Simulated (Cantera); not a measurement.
Input (Python, Cantera):

```python
import numpy as np
import cantera as ct

gas = ct.Solution("gri30.yaml")
gas.TPX = 1125, 710000, {'C2H6': 0.0098, 'O2': 0.033, 'N2': 1}
inlet = ct.Reservoir(gas, clone=True)

reactor = ct.IdealGasConstPressureReactor(gas, energy="off", clone=False)
exhaust = ct.Reservoir(gas, clone=True)
tau = [1.7, 0.76, 0.33, 0.14, 0.063, 0.028, 0.012, 0.0053, 0.0023, 0.001][0]
for a, b in ((inlet, reactor), (reactor, exhaust)):
    ct.MassFlowController(a, b, mdot=lambda t: reactor.mass / tau)
net = ct.ReactorNet([reactor])
show = ['C2H6', 'O2', 'OH', 'CO2', 'H2O2', 'CH2CO']

rows = []
print(f"{'tau/s':>10s}{'T/K':>9s}" + "".join(f"{s:>11s}" for s in show))
for tau in [1.7, 0.76, 0.33, 0.14, 0.063, 0.028, 0.012, 0.0053, 0.0023, 0.001]:
    net.initial_time = 0.0
    net.advance(30 * tau)
    before = gas.X
    net.advance(40 * tau)
    drift = np.max(np.abs(gas.X - before) / (gas.X + 1e-9))
    rows.append([gas.T, *gas[show].X, drift])
    print(f"{tau:10.3e}{gas.T:9.1f}" + "".join(f"{x:11.3e}" for x in gas[show].X))
```

Result:

```
     tau/s      T/K       C2H6         O2         OH        CO2       H2O2      CH2CO
 1.700e+00   1125.0  2.924e-05  8.609e-04  1.825e-07  1.591e-02  1.171e-07  1.236e-05
 7.600e-01   1125.0  4.499e-05  1.427e-03  2.838e-07  1.506e-02  3.084e-07  1.965e-05
 3.300e-01   1125.0  7.290e-05  2.368e-03  4.252e-07  1.375e-02  8.317e-07  3.263e-05
 1.400e-01   1125.0  1.242e-04  3.854e-03  6.137e-07  1.184e-02  2.251e-06  5.612e-05
 6.300e-02   1125.0  2.097e-04  5.834e-03  8.353e-07  9.587e-03  5.546e-06  9.398e-05
 2.800e-02   1125.0  3.642e-04  8.541e-03  1.112e-06  7.022e-03  1.353e-05  1.581e-04
 1.200e-02   1125.0  6.643e-04  1.226e-02  1.441e-06  4.364e-03  3.350e-05  2.646e-04
 5.300e-03   1125.0  1.250e-03  1.704e-02  1.696e-06  2.128e-03  7.713e-05  4.021e-04
 2.300e-03   1125.0  2.979e-03  2.434e-02  1.361e-06  4.168e-04  1.510e-04  4.378e-04
 1.000e-03   1125.0  9.389e-03  3.164e-02  8.481e-10  1.170e-10  1.702e-07  8.092e-10
```

Computed with Cantera and GRI-Mech 3.0 (53 species, 325 reactions). The temperature is held fixed by assumption; the heat of reaction is taken as removed at once.
